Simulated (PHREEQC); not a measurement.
Part of a PHREEQC output (ion-association model, phreeqc.dat) (species under 1e-09 mol/kgw left out):

```
Initial solution 1.

-----------------------------Solution composition------------------------------

	Elements           Molality       Moles

	F                 1.504e-01   1.504e-01
	N(-3)             8.800e-05   8.800e-05
	Na                8.600e-05   8.600e-05
	S(6)              4.300e-03   4.300e-03
	Si                4.400e-05   4.400e-05

----------------------------Description of solution----------------------------

                                       pH  =   1.821      Charge balance
                                       pe  =   4.000
    Specific Conductance (µS/cm,  25°C)  = 6133
                        Density (g/cm³)  =   0.99858
                               Volume (L)  =   1.00486
                        Activity of water  =   0.997
                 Ionic strength (mol/kgw)  =   1.932e-02
                       Mass of water (kg)  =   1.000e+00
                 Total alkalinity (eq/kg)  =  -1.588e-01
                       Temperature (°C)  =  25.00
                  Electrical balance (eq)  =  -1.816e-16
 Percent error, 100*(Cat-|An|)/(Cat+|An|)  =  -0.00
                               Iterations  =  19
                                  Total H  = 1.111714e+02
                                  Total O  = 5.552342e+01

----------------------------Distribution of species----------------------------

                                               Log       Log       Log    mole V
   Species          Molality    Activity  Molality  Activity     Gamma  cm³/mol

   H+              1.694e-02   1.509e-02    -1.771    -1.821    -0.050      0.00
   H2O             5.551e+01   9.971e-01     1.744    -0.001     0.000     18.07
F             1.504e-01
   HF              1.359e-01   1.365e-01    -0.867    -0.865     0.002     12.50
   F-              6.943e-03   6.031e-03    -2.158    -2.220    -0.061     -1.21
   HF2-            3.621e-03   3.159e-03    -2.441    -2.500    -0.059     22.16
   SiF6-2          4.400e-05   2.586e-05    -4.357    -4.587    -0.231     42.98
   NaF             2.575e-07   2.586e-07    -6.589    -6.587     0.002      7.26
N(-3)         8.800e-05
   NH4+            8.660e-05   7.480e-05    -4.062    -4.126    -0.064     18.05
   NH4SO4-         1.402e-06   1.223e-06    -5.853    -5.913    -0.059     37.76
Na            8.600e-05
   Na+             8.520e-05   7.452e-05    -4.070    -4.128    -0.058     -1.32
   NaSO4-          5.403e-07   4.740e-07    -6.267    -6.324    -0.057     14.67
   NaF             2.575e-07   2.586e-07    -6.589    -6.587     0.002      7.26
S(6)          4.300e-03
   SO4-2           2.163e-03   1.269e-03    -2.665    -2.896    -0.232     14.92
   HSO4-           2.135e-03   1.862e-03    -2.671    -2.730    -0.059     40.38
   NH4SO4-         1.402e-06   1.223e-06    -5.853    -5.913    -0.059     37.76
   NaSO4-          5.403e-07   4.740e-07    -6.267    -6.324    -0.057     14.67
Si            4.400e-05
   SiF6-2          4.400e-05   2.586e-05    -4.357    -4.587    -0.231     42.98

------------------------------Saturation indices-------------------------------

  Phase               SI** log IAP   log K(298 K,   1 atm)

  Chalcedony      -10.62    -14.17   -3.55  SiO2
  H2(g)           -11.69    -14.79   -3.10  H2
  H2O(g)           -1.50     -0.00    1.50  H2O
  NH3(g)          -13.35    -11.55    1.80  NH3
  O2(g)           -59.91    -62.80   -2.89  O2
  Quartz          -10.19    -14.17   -3.98  SiO2
  SiO2(a)         -11.46    -14.17   -2.71  SiO2

**For a gas, SI = log10(fugacity). Fugacity = pressure * phi / 1 atm.
  For ideal gases, phi = 1.
```

**Question.** What share of the N does its main species hold, and what mean charge does dissolved N carry?

**Answer.** NH4+ holds 98 % of the N; over all its species the charge per N is 0.97.

This is a speciation only: nothing precipitates in the calculation. SiF6-2 is the database's only silicon fluoride. Rows of some solids may be left out of the saturation table. The pe isn't typed and stays at its default of 4, so the indices of metals, sulfur and redox gases mean little. The printed conductance leaves out ions that have no diffusion coefficient in the database.
